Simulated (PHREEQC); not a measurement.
**Ultrapure water in contact with air or piping (model solution)**

Synthetic water in mmol/kgw, 20 °C, pH 6.16, pe 2.4: Na 0.000603; K 2.94e-05; Ca 0.00171; Mg 0.00113; Cl 0.00127; S(6) 0.00125; Alkalinity (meq/kgw) 0.00268; Si 6.13e-05; Ba 6.5e-06.

Valence states are taken as typed.

Equilibrium calculation in PHREEQC: ion-association model, wateq4f.dat.

Q: Give the saturation index SI = log(IAP/K) of Quartz (SiO2), Barite (BaSO4), before anything precipitates. Which could form?

A: Quartz -3.16; Barite -4.05. All of them are undersaturated. (pH 6.16.)

A positive SI says that a solid can form, not how fast.
